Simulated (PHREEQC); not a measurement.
PHREEQC input (ion-association model, wateq4f.dat):

```
SOLUTION 1
  temp 25
  units mmol/kgw
  pH 7 charge
  As(3) 0.41
  Na 7.841
  Cl 7.4
SOLUTION 2
  temp 25
  units mmol/kgw
  pH 7 charge
  K 9.3
  Si 0.033
END
SELECTED_OUTPUT 1
  -reset false
  -pH true
  -pe true
  -ionic_strength true
  -water true
  -totals As Cl K Na Si As(3) As(5)
  -molalities H+ H3AsO4 Cl- K+ Na+ H4SiO4 H3SiO4- H2SiO4-2 O2 OH-
    H2AsO3- HAsO3-2 AsO3-3 H4AsO3+ H2AsO4- HAsO4-2 AsO4-3 H3AsO3
  -equilibrium_phases Quartz Arsenolite Halite
PRINT
  -reset false
MIX 1
  1 1
  2 0
EQUILIBRIUM_PHASES 1
  Quartz 0 0
  Arsenolite 0 0
  Halite 0 0
END
# ... the last block is repeated for the other 10 points of share of solution B
```

Selected output (columns that matter, 10 of 11 rows; share of solution B added in front):

```
share of solution B	pH	mu	As	Cl	K	Na	Si	m_H+	m_Cl-	m_K+	m_Na+	m_H3SiO4-	m_H2SiO4-2	m_OH-
0	9.9023	0.007841	0.00041	0.0074	0	0.007841	0	1.36e-10	0.0074	0	0.007841	0	0	8.7821e-05
0.1	10.941	0.007987	0.000369	0.00666	0.00093	0.0070569	3.3e-06	1.2458e-11	0.00666	0.00093	0.0070569	3.06e-06	2.3745e-08	0.00096002
0.2	11.232	0.0081331	0.000328	0.00592	0.00186	0.0062728	6.6e-06	6.3687e-12	0.00592	0.00186	0.0062728	6.278e-06	9.555e-08	0.0018806
0.3	11.405	0.0082792	0.000287	0.00518	0.00279	0.0054887	9.9e-06	4.2787e-12	0.00518	0.00279	0.0054887	9.4564e-06	2.1479e-07	0.002803
0.4	11.528	0.0084253	0.000246	0.00444	0.00372	0.0047046	1.32e-05	3.2232e-12	0.00444	0.00372	0.0047046	1.259e-05	3.8062e-07	0.0037259
0.6	11.703	0.0087176	0.000164	0.00296	0.00558	0.0031364	1.98e-05	2.161e-12	0.00296	0.00558	0.0031364	1.8723e-05	8.4862e-07	0.0055721
0.7	11.769	0.0088638	0.000123	0.00222	0.00651	0.0023523	2.31e-05	1.8562e-12	0.00222	0.00651	0.0023523	2.1724e-05	1.1492e-06	0.0064952
0.8	11.826	0.00901	8.2e-05	0.00148	0.00744	0.0015682	2.64e-05	1.6273e-12	0.00148	0.00744	0.0015682	2.4681e-05	1.493e-06	0.0074184
0.9	11.877	0.0091562	4.1e-05	0.00074	0.00837	0.0007841	2.97e-05	1.4491e-12	0.00074	0.00837	0.0007841	2.7596e-05	1.8793e-06	0.0083416
1	11.922	0.0093023	0	0	0.0093	0	3.3e-05	1.3063e-12	0	0.0093	0	3.047e-05	2.3073e-06	0.0092649
```

Complexes and solids missing from the database can't appear.
